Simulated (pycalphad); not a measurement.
## Phase fields of Al-N as a text map

All values are pycalphad results on the COST 507 light-alloy database (1999) (1 atm), not direct measurements. These are 1990s assessments: newer ones move some temperatures and phases. Diffusion is slow at the low end, where real alloys seldom reach equilibrium.

Columns run from 0.2 at.% N, then 2 to 98 at.% in steps of 2, to 99.8 at.%; rows are temperatures in K.

```
 2860 aaaaaaaaaaaaaaaaaaaaaaaaaaaaaaaaaaaaaaaaaaaaaaaaaaa
 2780 bbbbbbbaaaaaaaaaaaaaaaaaaaaaaaaaaaaaaaaaaaaaaaaaaaa
 2700 ccccccccccccccccccccccccc?ddddddddaaaaaaaaaaaaaaaaa
 2620 ccccccccccccccccccccccccc?ddddddddddddddddddddaaaaa
 2540 ccccccccccccccccccccccccc?dddddddddddddddddddddddaa
 2460 ccccccccccccccccccccccccc?dddddddddddddddddddddddda
 2380 ccccccccccccccccccccccccc?dddddddddddddddddddddddda
 2300 ccccccccccccccccccccccccc?ddddddddddddddddddddddddd
 2220 ccccccccccccccccccccccccc?ddddddddddddddddddddddddd
 2140 ccccccccccccccccccccccccc?ddddddddddddddddddddddddd
 2060 ccccccccccccccccccccccccc?ddddddddddddddddddddddddd
 1980 ccccccccccccccccccccccccceddddddddddddddddddddddddd
 1900 ccccccccccccccccccccccccceddddddddddddddddddddddddd
 1820 ccccccccccccccccccccccccceddddddddddddddddddddddddd
 1740 ccccccccccccccccccccccccceddddddddddddddddddddddddd
 1660 ccccccccccccccccccccccccceddddddddddddddddddddddddd
 1580 ccccccccccccccccccccccccceddddddddddddddddddddddddd
 1500 ccccccccccccccccccccccccceddddddddddddddddddddddddd
 1420 ccccccccccccccccccccccccceddddddddddddddddddddddddd
 1340 ccccccccccccccccccccccccceddddddddddddddddddddddddd
 1260 ccccccccccccccccccccccccceddddddddddddddddddddddddd
 1180 ccccccccccccccccccccccccceddddddddddddddddddddddddd
 1100 ccccccccccccccccccccccccceddddddddddddddddddddddddd
 1020 ccccccccccccccccccccccccceddddddddddddddddddddddddd
  940 ccccccccccccccccccccccccceddddddddddddddddddddddddd
  860 fffffffffffffffffffffffffeddddddddddddddddddddddddd
  780 fffffffffffffffffffffffffeddddddddddddddddddddddddd
  700 fffffffffffffffffffffffffeddddddddddddddddddddddddd
  620 fffffffffffffffffffffffffeddddddddddddddddddddddddd
  540 fffffffffffffffffffffffffeddddddddddddddddddddddddd
```

Key: a = gas; b = gas + liquid; c = ALN + liquid; d = ALN + gas; e = ALN; f = ALN + fcc.

Database names, with the compositions (at.%) that they take in these runs: ALN: Al 50 N 50.
